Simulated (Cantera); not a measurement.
Cantera run:

```python
import numpy as np
import cantera as ct

gas_names = """
    O2 N2
""".split()
cond_names = """
    Cr(cr) CrN(s) Cr2N(s) Cr2O3(s)
""".split()


# ... load() reads the species with a 1 bar reference pressure and builds the phases ...
species = {s.name: s for s in load("nasa_gas.yaml", gas_names) + load("nasa_condensed.yaml", cond_names)}
T = 825
g = {n: (s.thermo.h(T) - T * s.thermo.s(T)) / (ct.gas_constant * T * np.log(10)) for n, s in species.items()}
valid = cond_names  # the entries whose range holds T


def stable(la, lb):
    # potentials (over RT ln 10) of the two non-metals from log10 p(O2) and log10 p(N2) in bar
    mu = {}
    mu["O"] = (g["O2"] + la) / 2
    mu["N"] = (g["N2"] + lb) / 2
    cost = {}
    for n in valid:
        c = species[n].composition
        cost[n] = (g[n] - sum(c.get(e, 0) * m for e, m in mu.items())) / c["Cr"]
    return min(cost, key=cost.get)


results = []
for lb in [1, -0.7, -2.4, -4.1, -5.9, -7.6, -9.3, -11, -12.7, -14.4, -16.1, -17.9, -19.6, -21.3, -23]:
    row = [stable(la, lb) for la in [-50, -47.1, -44.1, -41.2, -38.2, -35.3, -32.4, -29.4, -26.5, -23.5, -20.6, -17.6, -14.7, -11.8, -8.8, -5.9, -2.9, 0]]
    results.append(row)
    print(f"{lb:6.1f}  " + " ".join(f"{valid.index(n):x}" for n in row))
print("key: " + ", ".join(f"{i:x} {n}" for i, n in enumerate(valid)))
```

Result:

```
   1.0  1 1 1 1 1 1 3 3 3 3 3 3 3 3 3 3 3 3
  -0.7  1 1 1 1 1 1 3 3 3 3 3 3 3 3 3 3 3 3
  -2.4  1 1 1 1 1 3 3 3 3 3 3 3 3 3 3 3 3 3
  -4.1  1 1 1 1 1 3 3 3 3 3 3 3 3 3 3 3 3 3
  -5.9  2 2 2 2 2 3 3 3 3 3 3 3 3 3 3 3 3 3
  -7.6  2 2 2 2 3 3 3 3 3 3 3 3 3 3 3 3 3 3
  -9.3  0 0 0 0 3 3 3 3 3 3 3 3 3 3 3 3 3 3
 -11.0  0 0 0 0 3 3 3 3 3 3 3 3 3 3 3 3 3 3
 -12.7  0 0 0 0 3 3 3 3 3 3 3 3 3 3 3 3 3 3
 -14.4  0 0 0 0 3 3 3 3 3 3 3 3 3 3 3 3 3 3
 -16.1  0 0 0 0 3 3 3 3 3 3 3 3 3 3 3 3 3 3
 -17.9  0 0 0 0 3 3 3 3 3 3 3 3 3 3 3 3 3 3
 -19.6  0 0 0 0 3 3 3 3 3 3 3 3 3 3 3 3 3 3
 -21.3  0 0 0 0 3 3 3 3 3 3 3 3 3 3 3 3 3 3
 -23.0  0 0 0 0 3 3 3 3 3 3 3 3 3 3 3 3 3 3
key: 0 Cr(cr), 1 CrN(s), 2 Cr2N(s), 3 Cr2O3(s)
```

Source: NASA polynomial tables (part measured, part estimated), evaluated in Cantera.
